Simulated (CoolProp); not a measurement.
CF3OCH3 (HFE-143m) along the isobar 4.5 bar: fugacity coefficient from the reference equation and from simpler models built on Tc = 104.8 °C, pc = 36.45 bar, ω = 0.289; each cubic takes its own stable root.

Computed with CoolProp (reference Helmholtz-energy equation of state, Akasaka 2012).

```tsv
T (°C)	phase	reference	van der Waals	Soave-Redlich-Kwong
23.55	gas	0.8920	0.9353	0.9097
33.85	gas	0.9047	0.9402	0.9186
44.05	gas	0.9153	0.9446	0.9264
54.35	gas	0.9245	0.9486	0.9333
64.65	gas	0.9324	0.9522	0.9396
74.95	gas	0.9393	0.9555	0.9451
85.15	gas	0.9452	0.9584	0.9501
95.45	gas	0.9505	0.9612	0.9546
105.75	gas	0.9551	0.9637	0.9586
116.05	gas	0.9592	0.9660	0.9623
126.25	gas	0.9628	0.9681	0.9655
136.55	gas	0.9661	0.9700	0.9686
146.85	gas	0.9690	0.9718	0.9713
```
